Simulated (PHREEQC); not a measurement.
Part of a PHREEQC output (ion-association model, wateq4f.dat) (species under 1e-09 mol/kgw left out):

```
Initial solution 1.

-----------------------------Solution composition------------------------------

	Elements           Molality       Moles

	Cd                2.600e-03   2.600e-03
	I                 5.200e-03   5.200e-03

----------------------------Description of solution----------------------------

                                       pH  =   6.465      Charge balance
                                       pe  =   4.000
                        Activity of water  =   1.000
                 Ionic strength (mol/kgw)  =   6.041e-03
                       Mass of water (kg)  =   1.000e+00
                 Total alkalinity (eq/kg)  =  -7.233e-18
                       Temperature (°C)  =  25.00
                  Electrical balance (eq)  =  -4.695e-15
 Percent error, 100*(Cat-|An|)/(Cat+|An|)  =  -0.00
                               Iterations  =   4
                                  Total H  = 1.110124e+02
                                  Total O  = 5.550622e+01

----------------------------Distribution of species----------------------------

                                               Log       Log       Log    mole V
   Species          Molality    Activity  Molality  Activity     Gamma  cm³/mol

   H+              3.691e-07   3.427e-07    -6.433    -6.465    -0.032      0.00
   OH-             3.177e-08   2.921e-08    -7.498    -7.534    -0.036     (0)
   H2O             5.551e+01   9.999e-01     1.744    -0.000     0.000     18.07
Cd            2.600e-03
   Cd+2            1.759e-03   1.264e-03    -2.755    -2.898    -0.143     (0)
   CdI+            7.646e-04   7.040e-04    -3.117    -3.152    -0.036     (0)
   CdI2            7.636e-05   7.646e-05    -4.117    -4.117     0.001     (0)
   CdOH+           3.332e-07   3.068e-07    -6.477    -6.513    -0.036     (0)
   Cd2OH+3         3.993e-09   1.899e-09    -8.399    -8.721    -0.323     (0)
I             5.200e-03
   I-              4.283e-03   3.943e-03    -2.368    -2.404    -0.036     (0)
   CdI+            7.646e-04   7.040e-04    -3.117    -3.152    -0.036     (0)
   CdI2            7.636e-05   7.646e-05    -4.117    -4.117     0.001     (0)

------------------------------Saturation indices-------------------------------

  Phase               SI** log IAP   log K(298 K,   1 atm)

  Cd(gamma)       -24.49    -10.90   13.59  Cd
  Cd(OH)2          -3.62     10.03   13.65  Cd(OH)2
  Cd(OH)2(a)       -3.70     10.03   13.73  Cd(OH)2
  CdI2             -4.10     -7.71   -3.61  CdI2
  CdMetal         -24.39    -10.90   13.49  Cd
  H2(g)           -20.93    -24.08   -3.15  H2
  H2O(g)           -1.51     -0.00    1.51  H2O
  Monteponite      -3.74     10.03   13.77  CdO
  O2(g)           -41.33    -44.22   -2.89  O2

**For a gas, SI = log10(fugacity). Fugacity = pressure * phi / 1 atm.
  For ideal gases, phi = 1.
```

Q: What share of the Cd does its main species hold, and what mean charge does dissolved Cd carry?

A: Cd+2 holds 68 % of the Cd; over all its species the charge per Cd is 1.65.

No solid was allowed to form. Complexes and solids missing from the database can't appear. Rows of some solids may be left out of the saturation table. The pe isn't typed and stays at its default of 4, so the indices of metals, sulfur and redox gases mean little.
